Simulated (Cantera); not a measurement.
Input: 1 mol CCl4, equilibrated at 3423 K and 21.8 Torr.

These are equilibrium values from Cantera (NASA tables, ideal gas, pure condensed phases), not measurements of a reactor. Candidate condensed phases: C; 14 gas species. The tables' values for CCl are old estimates; treat these amounts as uncertain. The numbers say what is thermodynamically allowed, not how fast it happens.

Base state: Cl 0.902, C3 0.0557, C 0.0276, C2 0.0132, C5 0.000682, C4 0.000256, CCl 0.000174, Cl2 7.22e-5 (mole fractions); condensed: gas only.

Problem. What changes in the equilibrium state with this change: temperature from 3423 K to 2275 K?

Solution. 
```
species             before    after
----------------  --------  -------
Cl                   0.902    0.992
Cl2                7.22e-5  0.00822
C2Cl2              1.90e-6  2.50e-5
C3                  0.0557  3.61e-7
C                   0.0276  1.91e-7
C2                  0.0132  3.20e-8
C5                0.000682    <1e-9
C4                0.000256    <1e-9
CCl               0.000174  6.53e-7
C(graphite), mol         0    1.000
```

Problem. What changes in the equilibrium state with this change: pressure from 21.8 Torr to 525 Torr?

Solution. 
| species | before | after |
|---|---|---|
| Cl | 0.902 | 0.968 |
| C3 | 0.0557 | 0.0227 |
| C2 | 0.0132 | 0.00251 |
| C | 0.0276 | 0.00245 |
| C2Cl2 | 1.90e-6 | 0.000243 |
| CCl2 | 8.42e-7 | 5.02e-5 |
| Cl2 | 7.22e-5 | 0.00201 |
| C(graphite), mol | 0 | 0.656 |

Problem. What changes in the equilibrium state with this change: pressure from 21.8 Torr to 100 Torr?

Solution. 
```csv
species,before,after
Cl,0.902,0.915
C3,0.0557,0.0626
C,0.0276,0.0104
C2,0.0132,0.00856
C2Cl2,1.90e-6,2.69e-5
Cl2,7.22e-5,0.000341
```
